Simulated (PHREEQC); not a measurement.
Part of a PHREEQC output (ion-association model, phreeqc.dat) (species under 1e-09 mol/kgw left out):

```
Initial solution 1.

-----------------------------Solution composition------------------------------

	Elements           Molality       Moles

	Cl                1.842e-01   1.842e-01
	Fe(2)             2.400e-01   2.400e-01
	Na                1.800e-01   1.800e-01
	S(6)              2.400e-01   2.400e-01
	Zn                2.100e-03   2.100e-03

----------------------------Description of solution----------------------------

                                       pH  =   5.766      Charge balance
                                       pe  =   4.000
    Specific Conductance (µS/cm,  25°C)  = 30384
                        Density (g/cm³)  =   1.03912
                               Volume (L)  =   1.00784
                        Activity of water  =   0.988
                 Ionic strength (mol/kgw)  =   6.927e-01
                       Mass of water (kg)  =   1.000e+00
                 Total alkalinity (eq/kg)  =   1.190e-16
                       Temperature (°C)  =  25.00
                  Electrical balance (eq)  =  -9.506e-17
 Percent error, 100*(Cat-|An|)/(Cat+|An|)  =  -0.00
                               Iterations  =  13
                                  Total H  = 1.110125e+02
                                  Total O  = 5.646623e+01

----------------------------Distribution of species----------------------------

                                               Log       Log       Log    mole V
   Species          Molality    Activity  Molality  Activity     Gamma  cm³/mol

   H+              2.273e-06   1.714e-06    -5.643    -5.766    -0.123      0.00
   OH-             9.612e-09   5.833e-09    -8.017    -8.234    -0.217     -2.60
   H2O             5.551e+01   9.878e-01     1.744    -0.005     0.000     18.07
Cl            1.842e-01
   Cl-             1.778e-01   1.119e-01    -0.750    -0.951    -0.201     18.80
   FeCl+           6.285e-03   4.706e-03    -2.202    -2.327    -0.126     (0)
   ZnCl+           7.831e-05   4.910e-05    -4.106    -4.309    -0.203    -16.01
   ZnCl2           4.904e-06   5.752e-06    -5.309    -5.240     0.069    102.03
   ZnCl3-          1.152e-06   7.220e-07    -5.939    -6.141    -0.203     12.36
   ZnOHCl          2.968e-07   3.481e-07    -6.528    -6.458     0.069     (0)
   ZnCl4-2         2.111e-07   4.048e-08    -6.675    -7.393    -0.717    150.43
Fe(2)         2.400e-01
   Fe+2            1.340e-01   3.047e-02    -0.873    -1.516    -0.643    -20.70
   FeSO4           9.974e-02   1.170e-01    -1.001    -0.932     0.069     18.97
   FeCl+           6.285e-03   4.706e-03    -2.202    -2.327    -0.126     (0)
   FeOH+           8.393e-06   5.554e-06    -5.076    -5.255    -0.179     (0)
   FeHSO4+         1.760e-06   1.318e-06    -5.754    -5.880    -0.126     (0)
Na            1.800e-01
   Na+             1.614e-01   1.159e-01    -0.792    -0.936    -0.144     -0.49
   NaSO4-          1.861e-02   1.254e-02    -1.730    -1.902    -0.171     21.32
S(6)          2.400e-01
   SO4-2           1.200e-01   2.159e-02    -0.921    -1.666    -0.745     17.53
   FeSO4           9.974e-02   1.170e-01    -1.001    -0.932     0.069     18.97
   NaSO4-          1.861e-02   1.254e-02    -1.730    -1.902    -0.171     21.32
   ZnSO4           7.036e-04   8.253e-04    -3.153    -3.083     0.069     21.71
   Zn(SO4)2-2      4.608e-04   1.448e-04    -3.336    -3.839    -0.503     -4.96
   HSO4-           4.805e-06   3.597e-06    -5.318    -5.444    -0.126     40.97
   FeHSO4+         1.760e-06   1.318e-06    -5.754    -5.880    -0.126     (0)
Zn            2.100e-03
   Zn+2            8.506e-04   1.631e-04    -3.070    -3.788    -0.717    -24.09
   ZnSO4           7.036e-04   8.253e-04    -3.153    -3.083     0.069     21.71
   Zn(SO4)2-2      4.608e-04   1.448e-04    -3.336    -3.839    -0.503     -4.96
   ZnCl+           7.831e-05   4.910e-05    -4.106    -4.309    -0.203    -16.01
   ZnCl2           4.904e-06   5.752e-06    -5.309    -5.240     0.069    102.03
   ZnCl3-          1.152e-06   7.220e-07    -5.939    -6.141    -0.203     12.36
   ZnOHCl          2.968e-07   3.481e-07    -6.528    -6.458     0.069     (0)
   ZnCl4-2         2.111e-07   4.048e-08    -6.675    -7.393    -0.717    150.43
   ZnOH+           1.376e-07   1.030e-07    -6.861    -6.987    -0.126     (0)

------------------------------Saturation indices-------------------------------

  Phase               SI** log IAP   log K(298 K,   1 atm)

  H2(g)           -19.58    -22.68   -3.10  H2
  H2O(g)           -1.51     -0.01    1.50  H2O
  Halite           -3.46     -1.89    1.57  NaCl
  Melanterite      -1.01     -3.22   -2.21  FeSO4:7H2O
  O2(g)           -44.13    -47.03   -2.89  O2
  Zn(OH)2(e)       -3.77      7.73   11.50  Zn(OH)2

**For a gas, SI = log10(fugacity). Fugacity = pressure * phi / 1 atm.
  For ideal gases, phi = 1.
```

**Question.** What share of the S does its main species hold, and what mean charge does dissolved S carry?

**Answer.** SO4-2 holds 50 % of the S; over all its species the charge per S is -1.08.

This is a speciation only: nothing precipitates in the calculation. Rows of some solids may be left out of the saturation table. The pe isn't typed and stays at its default of 4, so the indices of metals, sulfur and redox gases mean little.
